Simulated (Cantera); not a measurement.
A freely propagating, adiabatic, planar premixed flame of C₂H₆ : O₂ : N₂ = 1 : 2.5 : 9.4 (molar parts), equivalence ratio 1.4, unburnt at 600 K and 1200 Torr; unity-Lewis-number transport, grid criteria slope 0.08 and curve 0.16, no radiation.

Cantera simulation using GRI-Mech 3.0 (53 species, 325 reactions); the numbers are that mechanism's predictions, not measurements. Unity Lewis numbers drop preferential diffusion, which matters most where H2 and H carry the flame. Burning velocities carry a grid error of a few per cent, more on coarse grids.

x: mole fraction of selected species; z is measured from the peak of heat release.

| z (mm) | T (K) | u (m/s) | x C₂H₆ | x O₂ | x C₂H₄ | x CH₄ | x N₂O | x HO₂ |
|---|---|---|---|---|---|---|---|---|
| -0.875 | 601 | 0.658 | 0.0775 | 0.194 | 9.37e-6 | 3.72e-6 | <1e-8 | 4.80e-7 |
| -0.584 | 606 | 0.664 | 0.0771 | 0.193 | 7.66e-5 | 3.04e-5 | <1e-8 | 3.98e-6 |
| -0.438 | 627 | 0.688 | 0.0757 | 0.190 | [?] | [?] | <1e-8 | [?] |
| -0.292 | 736 | 0.815 | 0.0679 | 0.176 | 0.00162 | 0.000644 | <1e-8 | 0.000101 |
| -0.146 | 1191 | 1.38 | 0.0349 | 0.116 | 0.00666 | 0.00287 | 2.75e-8 | 0.000345 |
| -0.0729 | 1583 | 1.90 | 0.0103 | 0.0657 | 0.00723 | 0.00421 | 4.33e-8 | 0.000167 |
| 0 | 1940 | 2.38 | 0.000286 | 0.0228 | 0.00153 | 0.00196 | 4.71e-8 | 2.87e-5 |
| 0.0729 | 2088 | 2.58 | 4.61e-7 | 0.00579 | 3.88e-5 | 0.000209 | 3.90e-8 | 3.25e-6 |
| 0.146 | 2127 | 2.63 | <1e-8 | 0.00194 | 5.04e-7 | 1.83e-5 | 3.16e-8 | 1.07e-6 |
| 0.292 | 2155 | 2.66 | <1e-8 | 0.000792 | <1e-8 | 3.75e-7 | 2.28e-8 | 5.26e-7 |
| 0.584 | 2183 | 2.68 | <1e-8 | [?] | <1e-8 | <1e-8 | [?] | [?] |
| 1.17 | 2210 | 2.71 | <1e-8 | 0.000200 | <1e-8 | <1e-8 | 1.29e-8 | 1.40e-7 |
| 2.33 | 2229 | 2.73 | <1e-8 | 7.58e-5 | <1e-8 | <1e-8 | 1.02e-8 | 4.96e-8 |

Q: Complete the blanks.

A: 
- -0.438, x C₂H₄: 0.000316
- -0.438, x CH₄: 0.000125
- -0.438, x HO₂: 1.71e-5
- 0.584, x O₂: 0.000434
- 0.584, x N₂O: 1.68e-8
- 0.584, x HO₂: 3.04e-7
